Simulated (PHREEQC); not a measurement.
Dissolve 0.06 mol CuSO4, 0.015 mol H2SO4 and 0.15 mol FeCl3 per kg of water at 25 °C. Closed to the air; pH follows from the charge balance.

Equilibrium calculation in PHREEQC: ion-association model, phreeqc.dat.

Each row changes one thing in this solution. No solid was allowed to form.

| case | pH | ionic strength (mol/kgw) | Cl- (mol/kgw) | FeCl+2 (mol/kgw) | Fe+3 (mol/kgw) | FeCl2+ (mol/kgw) | SI of Fe(OH)3(a) (Fe(OH)3) | SI of Goethite (FeOOH) |
|---|---|---|---|---|---|---|---|---|
| as made | 1.72 | 0.556 | 0.351 | 0.0535 | 0.0190 | 0.0165 | -2.52 | +3.37 |
| H2SO4 replaced by ZnSO4 at the same molality | 2.08 | 0.588 | 0.356 | 0.0483 | 0.0171 | 0.0149 | -1.52 | +4.38 |
| H2SO4 from 0.015 to 0.0075 mol/kgw | 1.88 | 0.561 | 0.350 | … | 0.0193 | 0.0167 | … | +3.85 |
| FeCl3 from 0.15 to 0.225 mol/kgw | 1.71 | 0.752 | 0.486 | 0.0974 | 0.0259 | 0.0374 | -2.49 | … |
| 0.0022 mol/kgw SrCl2 added | 1.73 | 0.562 | 0.355 | 0.0537 | 0.0189 | 0.0167 | -2.52 | +3.37 |
| temperature from 25 to 30 °C | 1.72 | 0.553 | 0.349 | 0.0564 | 0.0174 | 0.0147 | -2.58 | +3.49 |
| H2SO4 replaced by MnSO4 at the same molality | 2.08 | 0.586 | 0.356 | … | 0.0170 | 0.0148 | -1.51 | +4.38 |

Task: Fill in the missing entries.

Result: 
- H2SO4 from 0.015 to 0.0075 mol/kgw, FeCl+2 (mol/kgw): 0.0541
- H2SO4 from 0.015 to 0.0075 mol/kgw, SI of Fe(OH)3(a) (Fe(OH)3): -2.05
- FeCl3 from 0.15 to 0.225 mol/kgw, SI of Goethite (FeOOH): +3.40
- H2SO4 replaced by MnSO4 at the same molality, FeCl+2 (mol/kgw): 0.0482

The ionic strength passes 0.7 mol/kgw, the rough limit of the ion-association models, in FeCl3 from 0.15 to 0.225 mol/kgw. Complexes and solids missing from the database can't appear. Some of these states are supersaturated (in Hematite (slow to form), Goethite (slow to form), Celestite, for instance).
